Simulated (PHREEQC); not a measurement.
PHREEQC input (ion-association model, phreeqc.dat):

```
SOLUTION 1
  temp 26
  units mmol/kgw
  pH 7 charge
  N(5) 6
  Zn 3
  Br 0.32
END
```

Output:

```
Initial solution 1.

-----------------------------Solution composition------------------------------

	Elements           Molality       Moles

	Br                3.200e-04   3.200e-04
	N(5)              6.000e-03   6.000e-03
	Zn                3.000e-03   3.000e-03

----------------------------Description of solution----------------------------

                                       pH  =   3.533      Charge balance
                                       pe  =   4.000
    Specific Conductance (µS/cm,  26°C)  = 825
                        Density (g/cm³)  =   0.99726
                               Volume (L)  =   1.00334
                        Activity of water  =   1.000
                 Ionic strength (mol/kgw)  =   9.320e-03
                       Mass of water (kg)  =   1.000e+00
                 Total alkalinity (eq/kg)  =  -3.200e-04
                       Temperature (°C)  =  26.00
                  Electrical balance (eq)  =   6.289e-14
 Percent error, 100*(Cat-|An|)/(Cat+|An|)  =   0.00
                               Iterations  =   7
                                  Total H  = 1.110128e+02
                                  Total O  = 5.552422e+01

----------------------------Distribution of species----------------------------

                                               Log       Log       Log    mole V
   Species          Molality    Activity  Molality  Activity     Gamma  cm³/mol

   H+              3.200e-04   2.930e-04    -3.495    -3.533    -0.038      0.00
   OH-             4.128e-11   3.727e-11   -10.384   -10.429    -0.044     -4.00
   H2O             5.551e+01   9.998e-01     1.744    -0.000     0.000     18.07
Br            3.200e-04
   Br-             3.198e-04   2.883e-04    -3.495    -3.540    -0.045     24.66
   ZnBr+           1.699e-07   1.537e-07    -6.770    -6.813    -0.044     (0)
   ZnBr2           1.761e-11   1.764e-11   -10.754   -10.753     0.001     (0)
H(0)          1.201e-18
   H2              6.003e-19   6.016e-19   -18.222   -18.221     0.001     28.60
N(5)          6.000e-03
   NO3-            6.000e-03   5.409e-03    -2.222    -2.267    -0.045     29.64
O(0)          0.000e+00
   O2              0.000e+00   0.000e+00   -55.618   -55.617     0.001     30.48
Zn            3.000e-03
   Zn+2            3.000e-03   2.027e-03    -2.523    -2.693    -0.170    -25.22
   ZnBr+           1.699e-07   1.537e-07    -6.770    -6.813    -0.044     (0)
   ZnOH+           9.044e-09   8.181e-09    -8.044    -8.087    -0.044     (0)
   ZnBr2           1.761e-11   1.764e-11   -10.754   -10.753     0.001     (0)
   Zn(OH)2         2.966e-13   2.972e-13   -12.528   -12.527     0.001     (0)
   Zn(OH)3-        3.546e-21   3.208e-21   -20.450   -20.494    -0.044     (0)
   Zn(OH)4-2       2.592e-30   1.735e-30   -29.586   -29.761    -0.174     (0)

------------------------------Saturation indices-------------------------------

  Phase               SI** log IAP   log K(299 K,   1 atm)

  H2(g)           -15.12    -18.22   -3.10  H2
  H2O(g)           -1.48     -0.00    1.48  H2O
  O2(g)           -52.72    -55.62   -2.90  O2
  Zn(OH)2(e)       -7.13      4.37   11.50  Zn(OH)2

**For a gas, SI = log10(fugacity). Fugacity = pressure * phi / 1 atm.
  For ideal gases, phi = 1.
```

This is a speciation only: nothing precipitates in the calculation. Rows of some solids may be left out of the saturation table. The pe isn't typed and stays at its default of 4, so the indices of metals, sulfur and redox gases mean little.
